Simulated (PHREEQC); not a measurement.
PHREEQC input (ion-association model, phreeqc.dat):

```
SOLUTION 1
  temp 25
  units mol/kgw
  pH 7 charge
  Cl 0.0017
  S(6) 0.106
  Cu(2) 0.074
  Mn(2) 0.032
END
```

Output (species under 1e-12 mol/kgw left out):

```
Initial solution 1.

-----------------------------Solution composition------------------------------

	Elements           Molality       Moles

	Cl                1.700e-03   1.700e-03
	Cu(2)             7.400e-02   7.400e-02
	Mn(2)             3.200e-02   3.200e-02
	S(6)              1.060e-01   1.060e-01

----------------------------Description of solution----------------------------

                                       pH  =   3.284      Charge balance
                                       pe  =   4.000
    Specific Conductance (µS/cm,  25°C)  = 9318
                        Density (g/cm³)  =   1.01323
                               Volume (L)  =   1.00343
                        Activity of water  =   0.997
                 Ionic strength (mol/kgw)  =   2.219e-01
                       Mass of water (kg)  =   1.000e+00
                 Total alkalinity (eq/kg)  =  -1.700e-03
                       Temperature (°C)  =  25.00
                  Electrical balance (eq)  =  -6.225e-13
 Percent error, 100*(Cat-|An|)/(Cat+|An|)  =  -0.00
                               Iterations  =  10
                                  Total H  = 1.110141e+02
                                  Total O  = 5.593022e+01

----------------------------Distribution of species----------------------------

                                               Log       Log       Log    mole V
   Species          Molality    Activity  Molality  Activity     Gamma  cm³/mol

   H+              6.550e-04   5.198e-04    -3.184    -3.284    -0.100      0.00
   OH-             2.780e-11   1.942e-11   -10.556   -10.712    -0.156     -3.45
   H2O             5.551e+01   9.972e-01     1.744    -0.001     0.000     18.07
Cl            1.700e-03
   Cl-             1.612e-03   1.141e-03    -2.793    -2.943    -0.150     18.48
   CuCl+           5.216e-05   3.706e-05    -4.283    -4.431    -0.148      1.18
   MnCl+           3.534e-05   2.587e-05    -4.452    -4.587    -0.135     -2.87
   CuCl2           2.158e-08   2.272e-08    -7.666    -7.644     0.022     31.02
   MnCl2           1.225e-08   1.289e-08    -7.912    -7.890     0.022     85.89
   MnCl3-          5.534e-12   4.051e-12   -11.257   -11.392    -0.135     44.32
Cu(2)         7.400e-02
   Cu+2            3.801e-02   1.206e-02    -1.420    -1.919    -0.498    -25.72
   CuSO4           3.594e-02   3.783e-02    -1.444    -1.422     0.022     13.09
   CuCl+           5.216e-05   3.706e-05    -4.283    -4.431    -0.148      1.18
   CuOH+           3.257e-07   2.314e-07    -6.487    -6.636    -0.148     (0)
   Cu2(OH)2+2      7.716e-08   2.344e-08    -7.113    -7.630    -0.517     (0)
   CuCl2           2.158e-08   2.272e-08    -7.666    -7.644     0.022     31.02
   Cu(OH)2         8.814e-10   9.276e-10    -9.055    -9.033     0.022     (0)
Mn(2)         3.200e-02
   Mn+2            1.753e-02   5.564e-03    -1.756    -2.255    -0.498    -17.45
   MnSO4           1.444e-02   1.519e-02    -1.841    -1.818     0.022     22.54
   MnCl+           3.534e-05   2.587e-05    -4.452    -4.587    -0.135     -2.87
   MnCl2           1.225e-08   1.289e-08    -7.912    -7.890     0.022     85.89
   MnOH+           3.748e-10   2.744e-10    -9.426    -9.562    -0.135     (0)
   MnCl3-          5.534e-12   4.051e-12   -11.257   -11.392    -0.135     44.32
S(6)          1.060e-01
   SO4-2           5.458e-02   1.536e-02    -1.263    -1.814    -0.551     16.17
   CuSO4           3.594e-02   3.783e-02    -1.444    -1.422     0.022     13.09
   MnSO4           1.444e-02   1.519e-02    -1.841    -1.818     0.022     22.54
   HSO4-           1.045e-03   7.761e-04    -2.981    -3.110    -0.129     40.67

------------------------------Saturation indices-------------------------------

  Phase               SI** log IAP   log K(298 K,   1 atm)

  H2(g)           -14.62    -17.72   -3.10  H2
  H2O(g)           -1.50     -0.00    1.50  H2O
  Hausmannite     -33.53     27.50   61.03  Mn3O4
  Manganite       -13.74     11.60   25.34  MnOOH
  O2(g)           -54.05    -56.95   -2.89  O2
  Pyrochroite     -10.89      4.31   15.20  Mn(OH)2
  Pyrolusite      -22.50     18.88   41.38  MnO2:H2O

**For a gas, SI = log10(fugacity). Fugacity = pressure * phi / 1 atm.
  For ideal gases, phi = 1.
```

This is a speciation only: nothing precipitates in the calculation. Rows of some solids may be left out of the saturation table. The pe isn't typed and stays at its default of 4, so the indices of metals, sulfur and redox gases mean little.
